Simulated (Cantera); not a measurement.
Input: 1 mol FeS, 2.5 mol O2, 0.27 mol CO2.

Cantera equilibrium calculation (NASA polynomials, part measured and part estimated; ideal gas, pure solids and liquids). Candidate condensed phases: C, Fe, Fe(CO)5, FeO, FeS, FeSO4, FeS2, Fe2O3, Fe2(SO4)3, Fe3O4, S; 25 gas species. Mutual solubility and eutectic melting of coexisting phases are not modelled. Equilibrium is a limit: real reactors are often held back by kinetics, nucleation or transport.

Stable condensed phases, one row left out:

```
T in K \ P in Pa
            1000    3500   13000   45000  160000  560000 2000000
   1748        A       A       A       A       A       B       B
   1648        A       A       A       B       B       B       B
   1548        A       A       B       B       B       B       B
   1448        B       B       B       B       B       B       B
   1348        B       B       B       B       B       B       B
   1248        B       B       B       B       B       B       B
   1148        B       B       B       B       B       B       B
    948        B       B       B       C       C       C       C
```

A: Fe3O4; B: Fe2O3; C: Fe2O3 + Fe2(SO4)3.

### Question
Give the row for 1048 K.

### Answer
1000: Fe2O3; 3500: Fe2O3; 13000: Fe2O3; 45000: Fe2O3; 160000: Fe2O3; 560000: Fe2O3 + Fe2(SO4)3; 2000000: Fe2O3 + Fe2(SO4)3.
